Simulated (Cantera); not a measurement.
Input (Python, Cantera) and output of one run.

```python
import numpy as np
import cantera as ct

gas_names = """
    O2 CL2
""".split()
cond_names = """
    Mg(L) MgCL2(L) MgO(s)
""".split()


# ... load() reads the species with a 1 bar reference pressure and builds the phases ...
species = {s.name: s for s in load("nasa_gas.yaml", gas_names) + load("nasa_condensed.yaml", cond_names)}
T = 1050
g = {n: (s.thermo.h(T) - T * s.thermo.s(T)) / (ct.gas_constant * T * np.log(10)) for n, s in species.items()}
valid = cond_names  # the entries whose range holds T


def stable(la, lb):
    # potentials (over RT ln 10) of the two non-metals from log10 p(O2) and log10 p(CL2) in bar
    mu = {}
    mu["O"] = (g["O2"] + la) / 2
    mu["Cl"] = (g["CL2"] + lb) / 2
    cost = {}
    for n in valid:
        c = species[n].composition
        cost[n] = (g[n] - sum(c.get(e, 0) * m for e, m in mu.items())) / c["Mg"]
    return min(cost, key=cost.get)


results = []
for lb in [0, -1.8, -3.6, -5.4, -7.2, -9, -10.8, -12.6, -14.4, -16.2, -18]:
    row = [stable(la, lb) for la in [-40, -37.1, -34.3, -31.4, -28.6, -25.7, -22.9, -20, -17.1, -14.3, -11.4, -8.6, -5.7, -2.9, 0]]
    results.append(row)
    print(f"{lb:6.1f}  " + " ".join(f"{valid.index(n):x}" for n in row))
print("key: " + ", ".join(f"{i:x} {n}" for i, n in enumerate(valid)))
```

It prints:

```
   0.0  1 1 1 1 1 1 1 1 1 1 1 1 1 1 2
  -1.8  1 1 1 1 1 1 1 1 1 1 1 1 1 2 2
  -3.6  1 1 1 1 1 1 1 1 1 1 1 1 2 2 2
  -5.4  1 1 1 1 1 1 1 1 1 1 2 2 2 2 2
  -7.2  1 1 1 1 1 1 1 1 1 2 2 2 2 2 2
  -9.0  1 1 1 1 1 1 1 1 2 2 2 2 2 2 2
 -10.8  1 1 1 1 1 1 1 2 2 2 2 2 2 2 2
 -12.6  1 1 1 1 1 2 2 2 2 2 2 2 2 2 2
 -14.4  1 1 1 1 2 2 2 2 2 2 2 2 2 2 2
 -16.2  1 1 1 2 2 2 2 2 2 2 2 2 2 2 2
 -18.0  1 1 2 2 2 2 2 2 2 2 2 2 2 2 2
key: 0 Mg(L), 1 MgCL2(L), 2 MgO(s)
```

Cantera with NASA thermochemical tables; ideal gases at 1 bar, condensed phases pure. Not in the tables: oxide halides.
